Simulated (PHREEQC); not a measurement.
Part of a PHREEQC output (ion-association model, wateq4f.dat) (species under 1e-09 mol/kgw left out):

```
Initial solution 1.

-----------------------------Solution composition------------------------------

	Elements           Molality       Moles

	Cl                1.150e-03   1.150e-03
	Fe(3)             1.600e-04   1.600e-04
	Na                1.240e-01   1.240e-01
	Se(4)             6.200e-02   6.200e-02

----------------------------Description of solution----------------------------

                                       pH  =   9.770      Charge balance
                                       pe  =   4.000
                        Activity of water  =   0.997
                 Ionic strength (mol/kgw)  =   1.846e-01
                       Mass of water (kg)  =   1.000e+00
                 Total alkalinity (eq/kg)  =  -9.900e-04
                       Temperature (°C)  =  25.00
                  Electrical balance (eq)  =  -7.021e-11
 Percent error, 100*(Cat-|An|)/(Cat+|An|)  =  -0.00
                               Iterations  =   8
                                  Total H  = 1.110145e+02
                                  Total O  = 5.569292e+01

----------------------------Distribution of species----------------------------

                                               Log       Log       Log    mole V
   Species          Molality    Activity  Molality  Activity     Gamma  cm³/mol

   OH-             8.233e-05   5.873e-05    -4.084    -4.231    -0.147     (0)
   H2O             5.551e+01   9.968e-01     1.744    -0.001     0.000     18.07
Cl            1.150e-03
   Cl-             1.150e-03   8.256e-04    -2.939    -3.083    -0.144     (0)
Fe(3)         1.600e-04
   Fe(OH)4-        1.410e-04   1.059e-04    -3.851    -3.975    -0.124     (0)
   Fe(OH)3         1.897e-05   1.979e-05    -4.722    -4.704     0.018     (0)
   Fe(OH)2+        3.487e-08   2.618e-08    -7.458    -7.582    -0.124     (0)
Na            1.240e-01
   Na+             1.240e-01   9.273e-02    -0.907    -1.033    -0.126     (0)
Se(4)         6.200e-02
   SeO3-2          6.063e-02   1.917e-02    -1.217    -1.717    -0.500     (0)
   HSeO3-          1.373e-03   1.030e-03    -2.862    -2.987    -0.125     (0)

------------------------------Saturation indices-------------------------------

  Phase               SI** log IAP   log K(298 K,   1 atm)

  Fe(OH)2.7Cl.3     7.04      4.00   -3.04  Fe(OH)2.7Cl0.3
  Fe(OH)3(a)        2.97      7.86    4.89  Fe(OH)3
  Fe2(SeO3)3      -12.62    -48.05  -35.43  Fe2(SeO3)3
  Goethite          8.86      7.86   -1.00  FeOOH
  H2(g)           -27.54    -30.69   -3.15  H2
  H2O(g)           -1.51     -0.00    1.51  H2O
  Halite           -5.70     -4.12    1.58  NaCl
  Hematite         19.73     15.72   -4.01  Fe2O3
  Maghemite         9.33     15.72    6.39  Fe2O3
  O2(g)           -28.11    -31.00   -2.89  O2
  SeO2            -12.88    -21.26   -8.38  SeO2

**For a gas, SI = log10(fugacity). Fugacity = pressure * phi / 1 atm.
  For ideal gases, phi = 1.
```

Q: What share of the Fe does its main species hold, and what mean charge does dissolved Fe carry?

A: Fe(OH)4- holds 88 % of the Fe; over all its species the charge per Fe is -0.88.

This is a speciation only: nothing precipitates in the calculation. Examples of supersaturated solids here: Fe(OH)3(a), Hematite (slow to form). Others may be too. Species that the database lacks are ignored. Rows of some solids may be left out of the saturation table. The pe isn't typed and stays at its default of 4, so the indices of metals, sulfur and redox gases mean little.
